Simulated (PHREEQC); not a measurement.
Part of a PHREEQC output (ion-association model, wateq4f.dat) (species under 1e-09 mol/kgw left out):

```
Initial solution 1.

-----------------------------Solution composition------------------------------

	Elements           Molality       Moles

	Ca                2.400e-01   2.400e-01
	Cl                4.800e-01   4.800e-01
	F                 1.800e-04   1.800e-04
	Mg                1.100e-03   1.100e-03
	Na                1.800e-04   1.800e-04
	S(6)              1.100e-03   1.100e-03

----------------------------Description of solution----------------------------

                                       pH  =   6.825      Charge balance
                                       pe  =   4.000
                        Activity of water  =   0.988
                 Ionic strength (mol/kgw)  =   7.216e-01
                       Mass of water (kg)  =   1.000e+00
                 Total alkalinity (eq/kg)  =  -1.988e-17
                       Temperature (°C)  =  25.00
                  Electrical balance (eq)  =  -7.210e-17
 Percent error, 100*(Cat-|An|)/(Cat+|An|)  =  -0.00
                               Iterations  =   6
                                  Total H  = 1.110124e+02
                                  Total O  = 5.551062e+01

----------------------------Distribution of species----------------------------

                                               Log       Log       Log    mole V
   Species          Molality    Activity  Molality  Activity     Gamma  cm³/mol

   H+              1.986e-07   1.495e-07    -6.702    -6.825    -0.123      0.00
   OH-             1.096e-07   6.614e-08    -6.960    -7.180    -0.219     (0)
   H2O             5.551e+01   9.877e-01     1.744    -0.005     0.000     18.07
Ca            2.400e-01
   Ca+2            2.392e-01   5.948e-02    -0.621    -1.226    -0.604     (0)
   CaSO4           7.011e-04   8.279e-04    -3.154    -3.082     0.072     (0)
   CaF+            5.625e-05   3.795e-05    -4.250    -4.421    -0.171     (0)
   CaOH+           9.471e-08   6.522e-08    -7.024    -7.186    -0.162     (0)
Cl            4.800e-01
   Cl-             4.800e-01   2.971e-01    -0.319    -0.527    -0.208     (0)
F             1.800e-04
   F-              1.213e-04   7.326e-05    -3.916    -4.135    -0.219     (0)
   CaF+            5.625e-05   3.795e-05    -4.250    -4.421    -0.171     (0)
   MgF+            2.378e-06   1.528e-06    -5.624    -5.816    -0.192     (0)
   HF              1.391e-08   1.642e-08    -7.857    -7.785     0.072     (0)
   NaF             4.541e-09   5.362e-09    -8.343    -8.271     0.072     (0)
Mg            1.100e-03
   Mg+2            1.093e-03   3.157e-04    -2.961    -3.501    -0.539     (0)
   MgSO4           4.373e-06   5.163e-06    -5.359    -5.287     0.072     (0)
   MgF+            2.378e-06   1.528e-06    -5.624    -5.816    -0.192     (0)
   MgOH+           1.080e-08   7.574e-09    -7.967    -8.121    -0.154     (0)
Na            1.800e-04
   Na+             1.799e-04   1.272e-04    -3.745    -3.896    -0.151     (0)
   NaSO4-          6.621e-08   4.447e-08    -7.179    -7.352    -0.173     (0)
   NaF             4.541e-09   5.362e-09    -8.343    -8.271     0.072     (0)
S(6)          1.100e-03
   CaSO4           7.011e-04   8.279e-04    -3.154    -3.082     0.072     (0)
   SO4-2           3.944e-04   6.976e-05    -3.404    -4.156    -0.752     (0)
   MgSO4           4.373e-06   5.163e-06    -5.359    -5.287     0.072     (0)
   NaSO4-          6.621e-08   4.447e-08    -7.179    -7.352    -0.173     (0)
   HSO4-           1.578e-09   1.014e-09    -8.802    -8.994    -0.192     (0)

------------------------------Saturation indices-------------------------------

  Phase               SI** log IAP   log K(298 K,   1 atm)

  Brucite          -6.70     10.14   16.84  Mg(OH)2
  Epsomite         -5.55     -7.69   -2.14  MgSO4:7H2O
  Fluorite          1.10     -9.50  -10.60  CaF2
  Gypsum           -0.81     -5.39   -4.58  CaSO4:2H2O
  H2(g)           -21.65    -24.80   -3.15  H2
  H2O(g)           -1.52     -0.01    1.51  H2O
  Halite           -6.00     -4.42    1.58  NaCl
  Mirabilite      -10.89    -12.00   -1.11  Na2SO4:10H2O
  O2(g)           -39.90    -42.79   -2.89  O2
  Portlandite     -10.39     12.41   22.80  Ca(OH)2
  Thenardite      -11.77    -11.95   -0.18  Na2SO4

**For a gas, SI = log10(fugacity). Fugacity = pressure * phi / 1 atm.
  For ideal gases, phi = 1.
```

What share of the S does its main species hold, and what mean charge does dissolved S carry?

CaSO4 holds 64 % of the S; over all its species the charge per S is -0.72.

This is a speciation only: nothing precipitates in the calculation. Examples of supersaturated solids here: Fluorite. Others may be too. Caution: at this ionic strength the ion-association model is outside its range; a Pitzer model would be the better tool where its parameters exist. Species that the database lacks are ignored. Rows of some solids may be left out of the saturation table. The pe isn't typed and stays at its default of 4, so the indices of metals, sulfur and redox gases mean little.
